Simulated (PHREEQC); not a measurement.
Consider water at 80 °C and 10 atm with 150 mmol/kgw HF, 5.4 mmol/kgw KF and 15 mmol/kgw (NH4)2SiF6. Closed to the air; pH follows from the charge balance.

Equilibrium calculation in PHREEQC: ion-association model, phreeqc.dat.

Q: Give the saturation index SI = log(IAP/K) of Quartz (SiO2), SiO2(a) (SiO2), Chalcedony (SiO2), before anything precipitates. Which could form?

A: Quartz -4.78; SiO2(a) -5.75; Chalcedony -5.07. All of them are undersaturated. (pH 2.26.)

Constants without temperature data keep their 25 °C values here. SiF6-2 is the database's only silicon fluoride.

A positive SI says that a solid can form, not how fast.
